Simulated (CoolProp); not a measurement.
The fluid at 298.15 K and 0.0154 MPa expands adiabatically to 0.00218 MPa with isentropic efficiency 1. The same conditions are run with several fluids, on thermodynamics alone (safety and materials aside).

Model: reference Helmholtz-energy equation of state of each fluid (acetone: Lemmon 2006; R21: Platzer 1990; n-perfluorohexane: Gao 2022; propane: Lemmon 2009; CF3OCH3 (HFE-143m): Akasaka 2012), in CoolProp. The equations of Platzer and Polt are older, rougher fits.

**Question.** Rank acetone, R21, n-perfluorohexane, propane, CF3OCH3 (HFE-143m) by work (kJ/kg), highest first.

**Answer.** propane (97.8), acetone (74.2), CF3OCH3 (HFE-143m) (44.1), R21 (41.0), n-perfluorohexane (13.8)

| fluid | final temperature (K) | final phase | final density (kg/m³) |
|---|---|---|---|
| acetone | 248.7 | two-phase, vapour fraction 0.973 | 0.0633 |
| R21 | 223.9 | gas | 0.121 |
| n-perfluorohexane | 280.5 | gas | 0.317 |
| propane | 233.8 | gas | 0.0495 |
| CF3OCH3 (HFE-143m) | 246.7 | gas | 0.106 |
